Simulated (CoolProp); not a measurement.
A single-stage vapour-compression cycle with the fluid: evaporating at 322.15 K (dew point), condensing at 392.15 K (bubble point), superheat 5 K, subcooling 2 K, compressor efficiency 0.9, no pressure losses. The same conditions are run with several fluids, on thermodynamics alone (safety and materials aside).

Values from CoolProp's reference Helmholtz-energy equation of state of each fluid (R1336mzz(E): Akasaka 2023; R114: Platzer 1990; ammonia: Gao 2020; R365MFC: Lemmon 2016; 1-butene: Lemmon 2005; R141b: Lemmon 2006). The equations of Platzer and Polt are older, rougher fits.

| fluid | cooling COP | pressure ratio | discharge temperature (K) | refrigerating effect (kJ/kg) | volumetric capacity (kJ/m³) |
|---|---|---|---|---|---|
| R1336mzz(E) | 1.63 | 5.31 | 392.1 | 38.8 | 1120 |
| R114 | 2.01 | 4.69 | 392.1 | 44.9 | 1380 |
| ammonia | 2.57 | 4.52 | 468.7 | 669 | 9960 |
| R365MFC | 2.47 | 6.58 | 392.2 | 85.8 | 679 |
| 1-butene | 2.32 | 4.36 | 395.5 | 153 | 2110 |
| R141b | 3.02 | 5.71 | 394.5 | 133 | 1070 |

The compression ends wet for: R1336mzz(E); R114; R365MFC.
